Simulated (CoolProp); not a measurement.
A single-stage vapour-compression cycle with the fluid: evaporating at 255.15 K (dew point), condensing at 309.15 K (bubble point), superheat 2 K, subcooling 2 K, compressor efficiency 0.9, no pressure losses. The same conditions are run with several fluids, on thermodynamics alone (safety and materials aside).

The numbers come from the reference Helmholtz-energy equation of state of each fluid (R1234yf: Lemmon 2022; isopentane: Lemmon 2006; hydrogen sulfide: Lemmon 2006; n-perfluorobutane: Gao 2022; trans-2-butene: Lemmon 2005; n-pentane: Thol 2019) in CoolProp.

Q: Rank R1234yf, isopentane, hydrogen sulfide, n-perfluorobutane, trans-2-butene, n-pentane by cooling COP, highest first.

A: trans-2-butene (3.52), n-pentane (3.49), isopentane (3.46), hydrogen sulfide (3.30), R1234yf (3.10), n-perfluorobutane (2.53)

```
fluid              pressure ratio  discharge temperature (K)  refrigerating effect (kJ/kg)  volumetric capacity (kJ/m³)
-----------------  --------------  -------------------------  ----------------------------  ---------------------------
R1234yf                      5.62                      311.2                           107                          993
isopentane                   8.97                      309.2                           265                          134
hydrogen sulfide             4.47                      384.8                           382                         3850
n-perfluorobutane            7.39                      309.2                          46.0                          267
trans-2-butene               7.05                      320.8                           308                          383
n-pentane                    10.0                      310.5                           284                         97.1
```

The compression ends wet for: isopentane; n-perfluorobutane.
